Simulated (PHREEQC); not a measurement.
Model water analysis in mg/L, 30 °C, pH 6.31, pe 9.3: Na 0.535; K 2.88; Ca 1.18; Mg 0.178; Cl 1.8; S(6) as SO4 3.95; Alkalinity as HCO3 2.12; Sr 0.0113; Si as SiO2 0.00205; Ba 0.615.

Na is adjusted to close the charge balance.
Valence states are taken as typed.

All values are PHREEQC results (ion-association model, phreeqc.dat), not measurements.

Each row changes one thing in this solution. No solid was allowed to form.

```tsv
case	CO2 (mol/kgw)	HCO3- (mol/kgw)	CaSO4 (mol/kgw)	BaSO4 (mol/kgw)	MgSO4 (mol/kgw)	KSO4- (mol/kgw)	SI of Barite (BaSO4)	SI of Quartz (SiO2)
as made	3.60e-5	3.52e-5	1.90e-7	7.76e-8	6.80e-8	2.14e-8	-0.01	-3.56
temperature from 30 to 55 °C at the same typed pH	3.26e-5	…	2.22e-7	…	1.19e-7	3.13e-8	-0.20	-3.89
all concentrations times 4 at the same typed pH	0.000140	…	2.55e-6	1.02e-6	9.08e-7	3.12e-7	+1.10	-2.96
```

### Question
Fill in the missing entries.

### Answer

- temperature from 30 to 55 °C at the same typed pH, HCO3- (mol/kgw): 3.51e-5
- temperature from 30 to 55 °C at the same typed pH, BaSO4 (mol/kgw): 7.69e-8
- all concentrations times 4 at the same typed pH, HCO3- (mol/kgw): 0.000139

Some of these states are supersaturated (in Barite, for instance). Constants without temperature data keep their 25 °C values here.
